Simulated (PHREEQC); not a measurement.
PHREEQC input (ion-association model, phreeqc.dat):

```
SOLUTION 1
  temp 25
  units mmol/kgw
  pH 7 charge
  P 45
  F 0.11
  Na 0.11
  Cl 0.27
  K 0.27
END
```

Output (species under 1e-12 mol/kgw left out):

```
Initial solution 1.

-----------------------------Solution composition------------------------------

	Elements           Molality       Moles

	Cl                2.700e-04   2.700e-04
	F                 1.100e-04   1.100e-04
	K                 2.700e-04   2.700e-04
	Na                1.100e-04   1.100e-04
	P                 4.500e-02   4.500e-02

----------------------------Description of solution----------------------------

                                       pH  =   1.850      Charge balance
                                       pe  =   4.000
    Specific Conductance (µS/cm,  25°C)  = 5555
                        Density (g/cm³)  =   0.99955
                               Volume (L)  =   1.00488
                        Activity of water  =   0.999
                 Ionic strength (mol/kgw)  =   1.614e-02
                       Mass of water (kg)  =   1.000e+00
                 Total alkalinity (eq/kg)  =  -4.500e-02
                       Temperature (°C)  =  25.00
                  Electrical balance (eq)  =  -1.515e-14
 Percent error, 100*(Cat-|An|)/(Cat+|An|)  =  -0.00
                               Iterations  =  11
                                  Total H  = 1.111474e+02
                                  Total O  = 5.568622e+01

----------------------------Distribution of species----------------------------

                                               Log       Log       Log    mole V
   Species          Molality    Activity  Molality  Activity     Gamma  cm³/mol

   H+              1.576e-02   1.414e-02    -1.802    -1.850    -0.047      0.00
   H2O             5.551e+01   9.990e-01     1.744    -0.000     0.000     18.07
Cl            2.700e-04
   Cl-             2.700e-04   2.373e-04    -3.569    -3.625    -0.056     18.16
F             1.100e-04
   HF              1.044e-04   1.048e-04    -3.981    -3.980     0.002     12.50
   F-              5.626e-06   4.940e-06    -5.250    -5.306    -0.057     -1.23
   HF2-            2.254e-09   1.986e-09    -8.647    -8.702    -0.055     22.15
   NaF             2.751e-10   2.761e-10    -9.561    -9.559     0.002      7.26
K             2.700e-04
   K+              2.700e-04   2.372e-04    -3.569    -3.625    -0.056      9.09
   KHPO4-          3.221e-11   2.852e-11   -10.492   -10.545    -0.053     38.22
Na            1.100e-04
   Na+             1.100e-04   9.713e-05    -3.959    -4.013    -0.054     -1.34
   NaF             2.751e-10   2.761e-10    -9.561    -9.559     0.002      7.26
   NaHPO4-         1.319e-11   1.168e-11   -10.880   -10.933    -0.053     34.64
P             4.500e-02
   H3PO4           2.914e-02   2.924e-02    -1.536    -1.534     0.002     47.41
   H2PO4-          1.586e-02   1.405e-02    -1.800    -1.852    -0.053     33.31
   HPO4-2          1.010e-07   6.167e-08    -6.995    -7.210    -0.214      7.07
   KHPO4-          3.221e-11   2.852e-11   -10.492   -10.545    -0.053     38.22
   NaHPO4-         1.319e-11   1.168e-11   -10.880   -10.933    -0.053     34.64

------------------------------Saturation indices-------------------------------

  Phase               SI** log IAP   log K(298 K,   1 atm)

  H2(g)           -11.75    -14.85   -3.10  H2
  H2O(g)           -1.50     -0.00    1.50  H2O
  Halite           -9.21     -7.64    1.57  NaCl
  O2(g)           -59.79    -62.68   -2.89  O2
  Sylvite          -8.15     -7.25    0.90  KCl

**For a gas, SI = log10(fugacity). Fugacity = pressure * phi / 1 atm.
  For ideal gases, phi = 1.
```

No solid was allowed to form. Complexes and solids missing from the database can't appear. Rows of some solids may be left out of the saturation table. The pe isn't typed and stays at its default of 4, so the indices of metals, sulfur and redox gases mean little.
